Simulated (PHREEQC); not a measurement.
PHREEQC input (ion-association model, phreeqc.dat):

```
SOLUTION 1
  temp 25
  units mol/kgw
  pH 7 charge
  S(6) 0.26255
  Zn 0.00035
  Na 0.0044
END
```

Output (species under 1e-10 mol/kgw left out):

```
Initial solution 1.

-----------------------------Solution composition------------------------------

	Elements           Molality       Moles

	Na                4.400e-03   4.400e-03
	S(6)              2.626e-01   2.626e-01
	Zn                3.500e-04   3.500e-04

----------------------------Description of solution----------------------------

                                       pH  =   0.647      Charge balance
                                       pe  =   4.000
    Specific Conductance (µS/cm,  25°C)  = 87580
                        Density (g/cm³)  =   1.01282
                               Volume (L)  =   1.01288
                        Activity of water  =   0.991
                 Ionic strength (mol/kgw)  =   3.260e-01
                       Mass of water (kg)  =   1.000e+00
                 Total alkalinity (eq/kg)  =  -5.200e-01
                       Temperature (°C)  =  25.00
                  Electrical balance (eq)  =   1.085e-12
 Percent error, 100*(Cat-|An|)/(Cat+|An|)  =   0.00
                               Iterations  =  10
                                  Total H  = 1.115324e+02
                                  Total O  = 5.655642e+01

----------------------------Distribution of species----------------------------

                                               Log       Log       Log    mole V
   Species          Molality    Activity  Molality  Activity     Gamma  cm³/mol

   H+              2.894e-01   2.255e-01    -0.538    -0.647    -0.108      0.00
   H2O             5.551e+01   9.905e-01     1.744    -0.004     0.000     18.07
Na            4.400e-03
   Na+             4.234e-03   3.080e-03    -2.373    -2.511    -0.138     -0.79
   NaSO4-          1.658e-04   1.188e-04    -3.780    -3.925    -0.145     18.75
S(6)          2.626e-01
   HSO4-           2.306e-01   1.688e-01    -0.637    -0.773    -0.135     40.76
   SO4-2           3.166e-02   7.698e-03    -1.499    -2.114    -0.614     16.55
   NaSO4-          1.658e-04   1.188e-04    -3.780    -3.925    -0.145     18.75
   ZnSO4           9.671e-05   1.042e-04    -4.015    -3.982     0.033     21.71
   Zn(SO4)2-2      2.272e-05   6.523e-06    -4.644    -5.186    -0.542     -8.68
Zn            3.500e-04
   Zn+2            2.306e-04   5.777e-05    -3.637    -4.238    -0.601    -24.34
   ZnSO4           9.671e-05   1.042e-04    -4.015    -3.982     0.033     21.71
   Zn(SO4)2-2      2.272e-05   6.523e-06    -4.644    -5.186    -0.542     -8.68

------------------------------Saturation indices-------------------------------

  Phase               SI** log IAP   log K(298 K,   1 atm)

  H2(g)            -9.34    -12.44   -3.10  H2
  H2O(g)           -1.51     -0.00    1.50  H2O
  O2(g)           -64.61    -67.50   -2.89  O2
  Zn(OH)2(e)      -14.45     -2.95   11.50  Zn(OH)2

**For a gas, SI = log10(fugacity). Fugacity = pressure * phi / 1 atm.
  For ideal gases, phi = 1.
```

Precipitation was switched off in this run. Complexes and solids missing from the database can't appear. Rows of some solids may be left out of the saturation table. The pe isn't typed and stays at its default of 4, so the indices of metals, sulfur and redox gases mean little.
